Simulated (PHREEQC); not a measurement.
Part of a PHREEQC output (ion-association model, phreeqc.dat) (species under 1e-09 mol/kgw left out):

```
Initial solution 1.

-----------------------------Solution composition------------------------------

	Elements           Molality       Moles

	K                 3.038e-01   3.038e-01
	Na                1.700e-02   1.700e-02
	P                 1.000e-01   1.000e-01
	Si                1.900e-03   1.900e-03

----------------------------Description of solution----------------------------

                                       pH  =  11.181      Charge balance
                                       pe  =   4.000
    Specific Conductance (µS/cm,  75°C)  = 66637
                        Density (g/cm³)  =   0.99515
                               Volume (L)  =   1.02785
                        Activity of water  =   0.992
                 Ionic strength (mol/kgw)  =   5.486e-01
                       Mass of water (kg)  =   1.000e+00
                 Total alkalinity (eq/kg)  =   2.208e-01
                       Temperature (°C)  =  75.00
                  Electrical balance (eq)  =  -2.776e-17
 Percent error, 100*(Cat-|An|)/(Cat+|An|)  =  -0.00
                               Iterations  =  12
                                  Total H  = 1.111025e+02
                                  Total O  = 5.596546e+01

----------------------------Distribution of species----------------------------

                                               Log       Log       Log    mole V
   Species          Molality    Activity  Molality  Activity     Gamma  cm³/mol

   OH-             5.165e-02   3.090e-02    -1.287    -1.510    -0.223     -2.75
   H2O             5.551e+01   9.920e-01     1.744    -0.003     0.000     18.48
K             3.038e-01
   K+              3.009e-01   1.835e-01    -0.522    -0.736    -0.215     10.57
   KHPO4-          2.930e-03   1.945e-03    -2.533    -2.711    -0.178     37.66
Na            1.700e-02
   Na+             1.682e-02   1.158e-02    -1.774    -1.936    -0.162      0.75
   NaHPO4-         1.849e-04   1.227e-04    -3.733    -3.911    -0.178     98.96
P             1.000e-01
   PO4-3           6.675e-02   8.753e-04    -1.176    -3.058    -1.882    -21.19
   HPO4-2          3.013e-02   5.437e-03    -1.521    -2.265    -0.744      7.60
   KHPO4-          2.930e-03   1.945e-03    -2.533    -2.711    -0.178     37.66
   NaHPO4-         1.849e-04   1.227e-04    -3.733    -3.911    -0.178     98.96
   H2PO4-          6.839e-07   4.539e-07    -6.165    -6.343    -0.178     33.71
Si            1.900e-03
   H3SiO4-         1.379e-03   8.517e-04    -2.861    -3.070    -0.209     28.62
   H2SiO4-2        5.122e-04   9.940e-05    -3.291    -4.003    -0.712     (0)
   H4SiO4          9.250e-06   1.050e-05    -5.034    -4.979     0.055     49.53

------------------------------Saturation indices-------------------------------

  Phase               SI** log IAP   log K(348 K,   1 atm)

  Chalcedony       -1.92     -4.97   -3.05  SiO2
  H2(g)           -30.56    -33.70   -3.13  H2
  H2O(g)           -0.43     -0.00    0.42  H2O
  O2(g)            -8.08    -11.17   -3.10  O2
  Quartz           -1.62     -4.97   -3.35  SiO2
  SiO2(a)          -2.61     -4.97   -2.36  SiO2

**For a gas, SI = log10(fugacity). Fugacity = pressure * phi / 1 atm.
  For ideal gases, phi = 1.
```

Problem. What share of the P does its main species hold, and what mean charge does dissolved P carry?

Solution. PO4-3 holds 67 % of the P; over all its species the charge per P is -2.64.

This is a speciation only: nothing precipitates in the calculation. Complexes and solids missing from the database can't appear. At this temperature some constants are extrapolated from 25 °C, and those without enthalpy data are left unchanged. Rows of some solids may be left out of the saturation table. The pe isn't typed and stays at its default of 4, so the indices of metals, sulfur and redox gases mean little. Solids whose constants lack an enthalpy keep their 25 °C log K in the table.
